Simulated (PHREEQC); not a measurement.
PHREEQC input (ion-association model, wateq4f.dat):

```
SOLUTION 1
  temp 25
  units mol/kgw
  pH 7 charge
  C(4) 0.0405
  K 0.081
  Si 1.8e-05
END
```

Output (species under 1e-12 mol/kgw left out):

```
Initial solution 1.

-----------------------------Solution composition------------------------------

	Elements           Molality       Moles

	C(4)              4.050e-02   4.050e-02
	K                 8.100e-02   8.100e-02
	Si                1.800e-05   1.800e-05

----------------------------Description of solution----------------------------

                                       pH  =  11.227      Charge balance
                                       pe  =   4.000
                        Activity of water  =   0.998
                 Ionic strength (mol/kgw)  =   1.192e-01
                       Mass of water (kg)  =   1.000e+00
                 Total alkalinity (eq/kg)  =   8.100e-02
                       Total CO2 (mol/kg)  =   4.050e-02
                       Temperature (°C)  =  25.00
                  Electrical balance (eq)  =  -3.209e-17
 Percent error, 100*(Cat-|An|)/(Cat+|An|)  =  -0.00
                               Iterations  =   9
                                  Total H  = 1.110170e+02
                                  Total O  = 5.563004e+01

----------------------------Distribution of species----------------------------

                                               Log       Log       Log    mole V
   Species          Molality    Activity  Molality  Activity     Gamma  cm³/mol

   OH-             2.254e-03   1.686e-03    -2.647    -2.773    -0.126     (0)
   H+              7.242e-12   5.925e-12   -11.140   -11.227    -0.087      0.00
   H2O             5.551e+01   9.979e-01     1.744    -0.001     0.000     18.07
C(4)          4.050e-02
   CO3-2           3.823e-02   1.398e-02    -1.418    -1.854    -0.437     (0)
   HCO3-           2.272e-03   1.766e-03    -2.644    -2.753    -0.109     (0)
   CO2             2.294e-08   2.358e-08    -7.639    -7.627     0.012     (0)
K             8.100e-02
   K+              8.100e-02   6.084e-02    -1.092    -1.216    -0.124     (0)
Si            1.800e-05
   H3SiO4-         1.709e-05   1.293e-05    -4.767    -4.888    -0.121     (0)
   H4SiO4          5.055e-07   5.196e-07    -6.296    -6.284     0.012     (0)
   H2SiO4-2        4.058e-07   1.484e-07    -6.392    -6.829    -0.437     (0)

------------------------------Saturation indices-------------------------------

  Phase               SI** log IAP   log K(298 K,   1 atm)

  Chalcedony       -2.73     -6.28   -3.55  SiO2
  CO2(g)           -6.16     -7.63   -1.47  CO2
  Cristobalite     -2.70     -6.28   -3.59  SiO2
  H2(g)           -30.45    -33.60   -3.15  H2
  H2O(g)           -1.51     -0.00    1.51  H2O
  O2(g)           -22.28    -25.17   -2.89  O2
  Quartz           -2.30     -6.28   -3.98  SiO2
  Silicagel        -3.26     -6.28   -3.02  SiO2
  SiO2(a)          -3.57     -6.28   -2.71  SiO2

**For a gas, SI = log10(fugacity). Fugacity = pressure * phi / 1 atm.
  For ideal gases, phi = 1.
```

This is a speciation only: nothing precipitates in the calculation. Rows of some solids may be left out of the saturation table. The pe isn't typed and stays at its default of 4, so the indices of metals, sulfur and redox gases mean little.
